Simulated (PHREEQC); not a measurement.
A solution holds 0.0048 mol BaCl2, 0.00017 mol Na2SO4 and 0.0002 mol KCl per kg of water, at 80 °C. Closed to the air; pH follows from the charge balance.

The numbers come from PHREEQC with the ion-association model, phreeqc.dat.

Each row changes one thing in this solution. No solid was allowed to form.

| case | pH | ionic strength (mol/kgw) | SI of Sylvite (KCl) |
|---|---|---|---|
| as made | 6.29 | 0.0148 | -6.96 |
| temperature from 80 to 50 °C | 6.63 | 0.0148 | -6.84 |
| Na2SO4 left out | 6.29 | 0.0146 | -6.96 |
| temperature from 80 to 90 °C | 6.20 | 0.0148 | ? |
| diluted 10-fold with water | 6.29 | 0.00150 | -8.88 |
| BaCl2 left out | 6.31 | 0.000709 | -8.56 |
| 7.5e-05 mol/kgw Ca(HCO3)2 added | 7.41 | 0.0150 | -6.96 |
| BaCl2 from 0.0048 to 0.024 mol/kgw | 6.28 | 0.0723 | -6.38 |
| BaCl2 replaced by CuCl2 at the same molality | ? | 0.0137 | -6.98 |

**Question.** Fill in the missing entries.

**Answer.** 
- temperature from 80 to 90 °C, SI of Sylvite (KCl): -7.00
- BaCl2 replaced by CuCl2 at the same molality, pH: 4.36

Complexes and solids missing from the database can't appear. Some of these states are supersaturated (in Barite, for instance). Away from 25 °C the constants follow the database's enthalpies or fits; those with neither stay at their 25 °C values.
